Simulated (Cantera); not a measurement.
# Stirred combustor or abatement burner

A perfectly stirred reactor is fed with C₂H₆ : O₂ : N₂ = 1 : 2.33 : 21.2 (molar parts), equivalence ratio 1.5, at 1.40 bar; it is adiabatic with a 600 K inlet, and is followed from long to short residence time, starting on the burning branch (τ in s: 0.47, 0.19, 0.073, 0.029, 0.011, 0.0045, 0.0018, 0.00069, 0.00027, 0.00011, 4.2e-05, 1.6e-05).

Computed with Cantera and GRI-Mech 3.0 (53 species, 325 reactions).

| τ (s) | T (K) | x C₂H₆ | x O₂ | x OH | x O | x NO₂ | x CH₂O | x HCN |
|---|---|---|---|---|---|---|---|---|
| 0.47 | 1515 | 3.09e-5 | 0.000758 | 2.34e-6 | 9.06e-8 | 2.47e-11 | 3.20e-6 | 1.64e-6 |
| 0.19 | 1508 | 5.11e-5 | 0.00119 | 3.63e-6 | 2.18e-7 | 4.69e-11 | 5.22e-6 | 2.27e-6 |
| 0.073 | 1496 | 9.01e-5 | 0.00198 | 5.64e-6 | 5.57e-7 | 8.77e-11 | 9.44e-6 | 2.81e-6 |
| 0.029 | 1476 | 0.000169 | 0.00345 | 8.21e-6 | 1.38e-6 | 1.47e-10 | 1.88e-5 | 2.58e-6 |
| 0.011 | 1425 | 0.000431 | 0.00756 | 1.04e-5 | 3.44e-6 | 2.07e-10 | 5.38e-5 | 9.53e-7 |
| 0.0045 | 600 | 0.0408 | 0.0950 | <1e-12 | <1e-12 | <1e-12 | <1e-12 | <1e-12 |
| 0.0018 | 600 | 0.0408 | 0.0950 | <1e-12 | <1e-12 | <1e-12 | <1e-12 | <1e-12 |
| 0.00069 | 600 | 0.0408 | 0.0950 | <1e-12 | <1e-12 | <1e-12 | <1e-12 | <1e-12 |
| 0.00027 | 600 | 0.0408 | 0.0950 | <1e-12 | <1e-12 | <1e-12 | <1e-12 | <1e-12 |
| 0.00011 | 600 | 0.0408 | 0.0950 | <1e-12 | <1e-12 | <1e-12 | <1e-12 | <1e-12 |
| 4.2e-5 | 600 | 0.0408 | 0.0950 | <1e-12 | <1e-12 | <1e-12 | <1e-12 | <1e-12 |
| 1.6e-5 | 600 | 0.0408 | 0.0950 | <1e-12 | <1e-12 | <1e-12 | <1e-12 | <1e-12 |
x: mole fraction; the columns are a selection and need not sum to one.
